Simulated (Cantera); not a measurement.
Cantera with NASA thermochemical tables; ideal gases at 1 bar, condensed phases pure. Values are per mole of reaction as written; species without (g) are pure solids or liquids, kept so even where they would boil at 1 bar. VN, VO: taken at fixed stoichiometry.

2 VN + V2O5 = N2O(g) + 4 VO, with ΔH° = 339.4 kJ and ΔS° = 171.2 J/K at 300 K.

Question: How far is the shortcut ΔG° ≈ ΔH°(300 K) − T·ΔS°(300 K) from the full temperature-dependent value at 723, 873, 1023, 1173, 1323, 1473, 1623, 1773, 1923, 2073 K?

Answer: 
```tsv
T (K)	shortcut (kJ)	full (kJ)	difference (kJ)	difference in log10 K	condensed phases
723	215.6	214.7	0.9	-0.07	VN(s), V2O5(s), VO(s)
873	189.9	188.7	1.2	-0.07	VN(s), V2O5(s), VO(s)
1023	164.2	168.2	-3.9	0.20	VN(s), V2O5(l), VO(s)
1173	138.6	152.4	-13.8	0.61	VN(s), V2O5(l), VO(s)
1323	112.9	136.4	-23.5	0.93	VN(s), V2O5(l), VO(s)
1473	87.2	120.2	-33.0	1.17	VN(s), V2O5(l), VO(s)
1623	61.5	103.7	-42.2	1.36	VN(s), V2O5(l), VO(s)
1773	35.8	86.7	-50.9	1.50	VN(s), V2O5(l), VO(s)
1923	10.1	69.4	-59.2	1.61	VN(s), V2O5(l), VO(s)
2073	-15.6	50.4	-66.0	1.66	VN(s), V2O5(l), VO(l)
```
The shortcut ignores heat capacities and the phase changes listed.
